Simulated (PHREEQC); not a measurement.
PHREEQC input (ion-association model, phreeqc.dat):

```
SOLUTION 1
  temp 61
  units mmol/kgw
  pH 7 charge
  Si 1.8
  F 14
  K 3.2
  P 12
END
```

Output (species under 1e-12 mol/kgw left out):

```
Initial solution 1.

-----------------------------Solution composition------------------------------

	Elements           Molality       Moles

	F                 1.400e-02   1.400e-02
	K                 3.200e-03   3.200e-03
	P                 1.200e-02   1.200e-02
	Si                1.800e-03   1.800e-03

----------------------------Description of solution----------------------------

                                       pH  =   2.304      Charge balance
                                       pe  =   4.000
    Specific Conductance (µS/cm,  61°C)  = 4267
                        Density (g/cm³)  =   0.98365
                               Volume (L)  =   1.01833
                        Activity of water  =   0.999
                 Ionic strength (mol/kgw)  =   9.652e-03
                       Mass of water (kg)  =   1.000e+00
                 Total alkalinity (eq/kg)  =  -2.280e-02
                       Temperature (°C)  =  61.00
                  Electrical balance (eq)  =   1.220e-15
 Percent error, 100*(Cat-|An|)/(Cat+|An|)  =   0.00
                               Iterations  =  14
                                  Total H  = 1.110585e+02
                                  Total O  = 5.555747e+01

----------------------------Distribution of species----------------------------

                                               Log       Log       Log    mole V
   Species          Molality    Activity  Molality  Activity     Gamma  cm³/mol

   H+              5.466e-03   4.968e-03    -2.262    -2.304    -0.041      0.00
   OH-             2.290e-11   2.050e-11   -10.640   -10.688    -0.048     -3.88
   H2O             5.551e+01   9.995e-01     1.744    -0.000     0.000     18.33
F             1.400e-02
   HF              7.483e-03   7.500e-03    -2.126    -2.125     0.001     13.58
   SiF6-2          9.860e-04   6.445e-04    -3.006    -3.191    -0.185     43.22
   F-              5.635e-04   5.043e-04    -3.249    -3.297    -0.048     -1.74
   HF2-            1.854e-05   1.663e-05    -4.732    -4.779    -0.047     22.68
K             3.200e-03
   K+              3.200e-03   2.865e-03    -2.495    -2.543    -0.048      9.81
   KHPO4-          5.108e-10   4.598e-10    -9.292    -9.337    -0.046     36.24
P             1.200e-02
   H2PO4-          6.111e-03   5.502e-03    -2.214    -2.260    -0.046     32.24
   H3PO4           5.889e-03   5.902e-03    -2.230    -2.229     0.001     48.69
   HPO4-2          1.259e-07   8.232e-08    -6.900    -7.084    -0.185      4.94
   KHPO4-          5.108e-10   4.598e-10    -9.292    -9.337    -0.046     36.24
Si            1.800e-03
   SiF6-2          9.860e-04   6.445e-04    -3.006    -3.191    -0.185     43.22
   H4SiO4          8.140e-04   8.158e-04    -3.089    -3.088     0.001     50.03
   H3SiO4-         7.377e-11   6.613e-11   -10.132   -10.180    -0.048     28.02

------------------------------Saturation indices-------------------------------

  Phase               SI** log IAP   log K(334 K,   1 atm)

  Chalcedony        0.09     -3.09   -3.18  SiO2
  H2(g)           -12.76    -15.90   -3.14  H2
  H2O(g)           -0.69     -0.00    0.69  H2O
  O2(g)           -47.15    -50.22   -3.07  O2
  Quartz            0.42     -3.09   -3.51  SiO2
  SiO2(a)          -0.64     -3.09   -2.45  SiO2

**For a gas, SI = log10(fugacity). Fugacity = pressure * phi / 1 atm.
  For ideal gases, phi = 1.
```

This is a speciation only: nothing precipitates in the calculation. Saturation is exceeded, for instance for Quartz (slow to form), Chalcedony (slow to form); the values hold only as long as no solid forms. Away from 25 °C the constants follow the database's enthalpies or fits; those with neither stay at their 25 °C values. SiF6-2 is the database's only silicon fluoride. Rows of some solids may be left out of the saturation table. The pe isn't typed and stays at its default of 4, so the indices of metals, sulfur and redox gases mean little. The printed conductance leaves out ions that have no diffusion coefficient in the database. Solids whose constants lack an enthalpy keep their 25 °C log K in the table.
